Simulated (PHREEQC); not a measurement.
A solution holds 0.0225 mol MgCl2, 0.0049 mol Al(NO3)3 and 0.01 mol LiBr per kg of water, at 25 °C. Closed to the air; pH follows from the charge balance.

The numbers come from PHREEQC with the ion-association model, phreeqc.dat.

Problem. Give the saturation index SI = log(IAP/K) of Al(OH)3(a) (Al(OH)3), Gibbsite (Al(OH)3), before anything precipitates. Which could form?

Solution. Al(OH)3(a) -2.29; Gibbsite +0.40. Supersaturated: Gibbsite. (pH 3.87.)

A positive SI says that a solid can form, not how fast.
